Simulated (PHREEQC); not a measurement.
0.5 mol of Iodyrite (AgI) is brought to equilibrium with 1 kg of water holding 0.014 mol/kgw NaOH, with rising amounts of Na2CO3, at 20 °C. Oxygen alone is held at its pressure in air (log pO2 = -0.68). CO2 from the air is kept out. Only these solids could form: Iodyrite, Ag2O, Ag2CO3, Nahcolite, Natron.

Computed with PHREEQC (ion-association model, wateq4f.dat).

| Na2CO3 added (mol) | pH | dissolved Ag (mol/kgw) | dissolved I (mol/kgw) | CO3-2 (mol/kgw) |
|---|---|---|---|---|
| 0 | 12.26 | 1.74e-8 | 1.74e-8 | 0 |
| 0.00208 | 12.25 | 1.74e-8 | 1.74e-8 | 0.00179 |
| 0.00417 | 12.25 | 1.75e-8 | 1.75e-8 | 0.00352 |
| 0.00625 | 12.24 | 1.75e-8 | 1.75e-8 | 0.00519 |
| 0.00833 | 12.24 | 1.75e-8 | 1.75e-8 | 0.00680 |
| 0.0104 | 12.23 | 1.75e-8 | 1.75e-8 | 0.00837 |
| 0.0125 | 12.23 | 1.76e-8 | 1.76e-8 | 0.00991 |
| 0.0146 | 12.23 | 1.76e-8 | 1.76e-8 | 0.0114 |
| 0.0167 | 12.22 | 1.76e-8 | 1.76e-8 | 0.0129 |
| 0.0187 | 12.22 | 1.76e-8 | 1.76e-8 | 0.0143 |
| 0.0208 | 12.22 | 1.76e-8 | 1.76e-8 | 0.0157 |
| 0.0229 | 12.22 | 1.76e-8 | 1.76e-8 | 0.0171 |
| 0.025 | 12.21 | 1.76e-8 | 1.76e-8 | 0.0184 |

Species that the database lacks are ignored.
